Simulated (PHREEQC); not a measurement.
PHREEQC input (ion-association model, phreeqc.dat):

```
SOLUTION 1
  temp 25
  units mmol/kgw
  pH 7 charge
  S(-2) 3.8
  Na 7.6
  Si 2
END
```

Output (species under 1e-08 mol/kgw left out):

```
Initial solution 1.

-----------------------------Solution composition------------------------------

	Elements           Molality       Moles

	Na                7.600e-03   7.600e-03
	S(-2)             3.800e-03   3.800e-03
	Si                2.000e-03   2.000e-03

----------------------------Description of solution----------------------------

                                       pH  =  11.199      Charge balance
                                       pe  =   4.000
    Specific Conductance (µS/cm,  25°C)  = 917
                        Density (g/cm³)  =   0.99745
                               Volume (L)  =   1.00308
                        Activity of water  =   1.000
                 Ionic strength (mol/kgw)  =   7.719e-03
                       Mass of water (kg)  =   1.000e+00
                 Total alkalinity (eq/kg)  =   7.600e-03
                       Temperature (°C)  =  25.00
                  Electrical balance (eq)  =  -6.343e-18
 Percent error, 100*(Cat-|An|)/(Cat+|An|)  =  -0.00
                               Iterations  =   8
                                  Total H  = 1.110239e+02
                                  Total O  = 5.551597e+01

----------------------------Distribution of species----------------------------

                                               Log       Log       Log    mole V
   Species          Molality    Activity  Molality  Activity     Gamma  cm³/mol

   OH-             1.755e-03   1.598e-03    -2.756    -2.796    -0.041     -4.05
   H2O             5.551e+01   9.997e-01     1.744    -0.000     0.000     18.07
Na            7.600e-03
   Na+             7.600e-03   6.940e-03    -2.119    -2.159    -0.039     -1.40
S(-2)         3.800e-03
   HS-             3.707e-03   3.376e-03    -2.431    -2.472    -0.041     20.66
   S-2             9.238e-05   6.441e-05    -4.034    -4.191    -0.157     (0)
   H2S             1.865e-07   1.869e-07    -6.729    -6.728     0.001     37.16
Si            2.000e-03
   H3SiO4-         1.899e-03   1.731e-03    -2.721    -2.762    -0.040     28.03
   H4SiO4          7.421e-05   7.434e-05    -4.130    -4.129     0.001     52.08
   H2SiO4-2        2.659e-05   1.860e-05    -4.575    -4.730    -0.155     (0)

------------------------------Saturation indices-------------------------------

  Phase               SI** log IAP   log K(298 K,   1 atm)

  Chalcedony       -0.58     -4.13   -3.55  SiO2
  H2(g)           -30.45    -33.55   -3.10  H2
  H2O(g)           -1.50     -0.00    1.50  H2O
  H2S(g)           -5.68    -13.67   -7.99  H2S
  O2(g)           -22.39    -25.29   -2.89  O2
  Quartz           -0.15     -4.13   -3.98  SiO2
  SiO2(a)          -1.42     -4.13   -2.71  SiO2
  Sulfur           18.79     23.67    4.88  S

**For a gas, SI = log10(fugacity). Fugacity = pressure * phi / 1 atm.
  For ideal gases, phi = 1.
```

Precipitation was switched off in this run. Rows of some solids may be left out of the saturation table. The pe isn't typed and stays at its default of 4, so the indices of metals, sulfur and redox gases mean little. The printed conductance leaves out ions that have no diffusion coefficient in the database.
